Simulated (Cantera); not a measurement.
A Cantera script and what it prints.

```python
import numpy as np
import cantera as ct

gas_names = """
    Fe FeO Fe(OH)2 H HO2 H2 H2O H2O2 H2S H2SO4 O OH O2 O3 S SH SO SO2 SO3 S2 S2O S8
""".split()
cond_names = """
    Fe(a) Fe(c) Fe(d) Fe(L) FeO(s) FeO(L) Fe(OH)2(s) Fe(OH)3(s) FeS(a) FeS(b) FeS(c) FeS(L) FeSO4(s)
    FeS2(s) Fe2O3(s) Fe2S3O12(s) Fe3O4(s) H2O(s) H2O(L) H2SO4(L) S(cr1) S(cr2) S(L)
""".split()


# ... load() reads the species with a 1 bar reference pressure and builds the phases ...
atoms = {
    'FeS2': {'Fe': 1, 'S': 2},
    'H2S': {'H': 2, 'S': 1},
    'O2': {'O': 2},
}
top_T = {'FeSO4(s)': 950, 'FeS2(s)': 1010, 'Fe2O3(s)': 1830, 'Fe2S3O12(s)': 1100, 'Fe3O4(s)': 1870}  # K; cautious upper limits of use, not melting points


# ... equilibrate(T, P, feed) seeds the gas with the atoms and calls Mixture.equilibrate('TP', solver="vcs", rtol=1e-11, max_steps=5000) ...
results = []
P = 10000  # Pa
for T in [625, 675, 725, 775, 825, 875, 925, 975, 1025, 1075, 1125, 1175, 1225]:
    for m in [0.17, 0.24, 0.33, 0.47, 0.65, 0.91, 1.3, 1.8, 2.5, 3.5, 4.8, 6.8]:
        feed = {'FeS2': 1, 'H2S': 0.091, 'O2': m}  # mol
        mix = equilibrate(T, P, feed)
        results.append((T, P, feed, dict(zip(mix.species_names, mix.species_moles))))

for T, P, feed, n in results:
    print(f"{T:7g} {feed['O2']:10.4g}  " + (" + ".join(c for c in cond_names if n.get(c, 0) > 1e-12) or "gas only"))
```

It prints:

```
    625       0.17  FeS2(s) + Fe2O3(s)
    625       0.24  FeS2(s) + Fe2O3(s)
    625       0.33  FeS2(s) + Fe2O3(s)
    625       0.47  FeS2(s) + Fe2O3(s)
    625       0.65  FeS2(s) + Fe2O3(s)
    625       0.91  FeS2(s) + Fe2O3(s)
    625        1.3  FeS2(s) + Fe2O3(s)
    625        1.8  FeS2(s) + Fe2O3(s)
    625        2.5  FeS2(s) + Fe2O3(s)
    625        3.5  FeSO4(s) + Fe2S3O12(s)
    625        4.8  Fe2S3O12(s)
    625        6.8  Fe2S3O12(s)
    675       0.17  FeS2(s) + Fe3O4(s)
    675       0.24  FeS2(s) + Fe3O4(s)
    675       0.33  FeS2(s) + Fe3O4(s)
    675       0.47  FeS2(s) + Fe3O4(s)
    675       0.65  FeS2(s) + Fe3O4(s)
    675       0.91  FeS2(s) + Fe3O4(s)
    675        1.3  FeS2(s) + Fe3O4(s)
    675        1.8  FeS2(s) + Fe3O4(s)
    675        2.5  FeS2(s) + Fe3O4(s)
    675        3.5  FeSO4(s) + Fe2S3O12(s)
    675        4.8  Fe2S3O12(s)
    675        6.8  Fe2S3O12(s)
    725       0.17  FeS2(s) + Fe3O4(s)
    725       0.24  FeS2(s) + Fe3O4(s)
    725       0.33  FeS2(s) + Fe3O4(s)
    725       0.47  FeS2(s) + Fe3O4(s)
    725       0.65  FeS2(s) + Fe3O4(s)
    725       0.91  FeS2(s) + Fe3O4(s)
    725        1.3  FeS2(s) + Fe3O4(s)
    725        1.8  FeS2(s) + Fe3O4(s)
    725        2.5  FeS2(s) + Fe3O4(s)
    725        3.5  FeSO4(s) + Fe2S3O12(s)
    725        4.8  Fe2S3O12(s)
    725        6.8  Fe2S3O12(s)
    775       0.17  FeS2(s) + Fe3O4(s)
    775       0.24  FeS2(s) + Fe3O4(s)
    775       0.33  FeS2(s) + Fe3O4(s)
    775       0.47  FeS2(s) + Fe3O4(s)
    775       0.65  FeS2(s) + Fe3O4(s)
    775       0.91  FeS2(s) + Fe3O4(s)
    775        1.3  FeS2(s) + Fe3O4(s)
    775        1.8  FeS2(s) + Fe3O4(s)
    775        2.5  FeS2(s) + Fe3O4(s)
    775        3.5  FeSO4(s) + Fe2S3O12(s)
    775        4.8  Fe2S3O12(s)
    775        6.8  Fe2S3O12(s)
    825       0.17  FeS2(s) + Fe3O4(s)
    825       0.24  FeS2(s) + Fe3O4(s)
    825       0.33  FeS2(s) + Fe3O4(s)
    825       0.47  FeS2(s) + Fe3O4(s)
    825       0.65  FeS2(s) + Fe3O4(s)
    825       0.91  FeS2(s) + Fe3O4(s)
    825        1.3  FeS2(s) + Fe3O4(s)
    825        1.8  FeS2(s) + Fe3O4(s)
    825        2.5  FeS2(s) + Fe3O4(s)
    825        3.5  Fe2O3(s) + Fe2S3O12(s)
    825        4.8  Fe2S3O12(s)
    825        6.8  Fe2S3O12(s)
    875       0.17  FeS(c) + FeS2(s)
    875       0.24  FeS(c) + FeS2(s)
    875       0.33  FeS(c) + FeS2(s)
    875       0.47  FeS(c) + FeS2(s)
    875       0.65  FeS(c) + FeS2(s)
    875       0.91  FeS(c) + FeS2(s)
    875        1.3  FeS(c) + Fe3O4(s)
    875        1.8  FeS(c) + Fe3O4(s)
    875        2.5  FeS(c) + Fe3O4(s)
    875        3.5  Fe2O3(s) + Fe2S3O12(s)
    875        4.8  Fe2S3O12(s)
    875        6.8  Fe2O3(s) + Fe2S3O12(s)
    925       0.17  FeS(c) + FeS2(s)
    925       0.24  FeS(c) + FeS2(s)
    925       0.33  FeS(c) + FeS2(s)
    925       0.47  FeS(c) + FeS2(s)
    925       0.65  FeS(c)
    925       0.91  FeS(c)
    925        1.3  FeS(c) + Fe3O4(s)
    925        1.8  FeS(c) + Fe3O4(s)
    925        2.5  FeS(c) + Fe3O4(s)
    925        3.5  Fe2O3(s)
    925        4.8  Fe2O3(s)
    925        6.8  Fe2O3(s)
    975       0.17  FeS(c)
    975       0.24  FeS(c)
    975       0.33  FeS(c)
    975       0.47  FeS(c)
    975       0.65  FeS(c)
    975       0.91  FeS(c)
    975        1.3  FeS(c) + Fe3O4(s)
    975        1.8  FeS(c) + Fe3O4(s)
    975        2.5  FeS(c) + Fe3O4(s)
    975        3.5  Fe2O3(s)
    975        4.8  Fe2O3(s)
    975        6.8  Fe2O3(s)
   1025       0.17  FeS(c)
   1025       0.24  FeS(c)
   1025       0.33  FeS(c)
   1025       0.47  FeS(c)
   1025       0.65  FeS(c)
   1025       0.91  FeS(c)
   1025        1.3  FeS(c) + Fe3O4(s)
   1025        1.8  FeS(c) + Fe3O4(s)
   1025        2.5  FeS(c) + Fe3O4(s)
   1025        3.5  Fe2O3(s)
   1025        4.8  Fe2O3(s)
   1025        6.8  Fe2O3(s)
   1075       0.17  FeS(c)
   1075       0.24  FeS(c)
   1075       0.33  FeS(c)
   1075       0.47  FeS(c)
   1075       0.65  FeS(c)
   1075       0.91  FeS(c)
   1075        1.3  FeS(c) + Fe3O4(s)
   1075        1.8  FeS(c) + Fe3O4(s)
   1075        2.5  FeS(c) + Fe3O4(s)
   1075        3.5  Fe2O3(s)
   1075        4.8  Fe2O3(s)
   1075        6.8  Fe2O3(s)
   1125       0.17  FeS(c)
   1125       0.24  FeS(c)
   1125       0.33  FeS(c)
   1125       0.47  FeS(c)
   1125       0.65  FeS(c)
   1125       0.91  FeS(c)
   1125        1.3  FeS(c) + Fe3O4(s)
   1125        1.8  FeS(c) + Fe3O4(s)
   1125        2.5  FeS(c) + Fe3O4(s)
   1125        3.5  Fe2O3(s)
   1125        4.8  Fe2O3(s)
   1125        6.8  Fe2O3(s)
   1175       0.17  FeS(c)
   1175       0.24  FeS(c)
   1175       0.33  FeS(c)
   1175       0.47  FeS(c)
   1175       0.65  FeS(c)
   1175       0.91  FeS(c)
   1175        1.3  FeS(c) + Fe3O4(s)
   1175        1.8  FeS(c) + Fe3O4(s)
   1175        2.5  Fe3O4(s)
   1175        3.5  Fe2O3(s)
   1175        4.8  Fe2O3(s)
   1175        6.8  Fe2O3(s)
   1225       0.17  FeS(c)
   1225       0.24  FeS(c)
   1225       0.33  FeS(c)
   1225       0.47  FeS(c)
   1225       0.65  FeS(c)
   1225       0.91  FeS(c)
   1225        1.3  FeS(c) + Fe3O4(s)
   1225        1.8  FeS(c) + Fe3O4(s)
   1225        2.5  Fe3O4(s)
   1225        3.5  Fe2O3(s)
   1225        4.8  Fe2O3(s)
   1225        6.8  Fe2O3(s)
```

Method: chemical equilibrium by Gibbs-energy minimisation in Cantera with the NASA 1993 tables (ideal gas, pure condensed phases). Mutual solubility and eutectic melting of coexisting phases are not modelled. FeS: taken at fixed stoichiometry.
